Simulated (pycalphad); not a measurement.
CALPHAD calculation (pycalphad, COST 507 light-alloy database (1999)), 1 atm. The data set is of 1999 and partly superseded.

Q: Which phases does Mg-62 at.% Y hold at 1108 K, with what compositions and amounts?

A: MGY_GAMMA with 49.8 at.% Y and bcc with 67.9 at.% Y. The lever rule gives (62 − 49.8)/(67.9 − 49.8) = 0.67 of bcc and 0.33 of MGY_GAMMA.

Q: Which phases does Mg-23 at.% Y hold at 632 K, with what compositions and amounts?

A: MG24Y5 with 16.9 at.% Y and MG2Y with 33.3 at.% Y. The lever rule gives (23 − 16.9)/(33.3 − 16.9) = 0.37 of MG2Y and 0.63 of MG24Y5.

Q: Which phases does Mg-81 at.% Y hold at 1108 K, with what compositions and amounts?

A: bcc with 72.9 at.% Y and hcp with 84.4 at.% Y. The lever rule gives (81 − 72.9)/(84.4 − 72.9) = 0.70 of hcp and 0.30 of bcc.

Q: Which phases does Mg-55 at.% Y hold at 480 K, with what compositions and amounts?

A: MGY_GAMMA with 50.0 at.% Y and hcp with 99.48 at.% Y. The lever rule gives (55 − 50.0)/(99.5 − 50.0) = 0.10 of hcp and 0.90 of MGY_GAMMA.

Database names, with the compositions (at.%) that they take in these runs: MGY_GAMMA: Mg 50-53 Y 47-50; MG2Y: Mg 67 Y 33; MG24Y5: Mg 83-86 Y 14-17.
